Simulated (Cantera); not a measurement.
A freely propagating, adiabatic, planar premixed flame of 6.54 % C2H4, 19.6 % O2, 73.9 % N2, unburnt at 650 K and 0.266 atm; mixture-averaged transport, grid criteria slope 0.08 and curve 0.16, no radiation.

Cantera simulation using GRI-Mech 3.0 (53 species, 325 reactions); the numbers are that mechanism's predictions, not measurements. GRI-Mech 3.0 was tuned for natural gas; its chemistry of ethylene as a main component is partial and can be far from experiment. Burning velocities carry a grid error of a few per cent, more on coarse grids.

Predict: laminar burning velocity; thermal thickness; peak x(OH); peak x(C2H6); peak x(CH2).


```
Quantity                     Value
------------------------  --------
laminar burning velocity  342 cm/s
thermal thickness         0.822 mm
peak x(OH)                  0.0129
peak x(C2H6)              0.000236
peak x(CH2)               0.000111
```
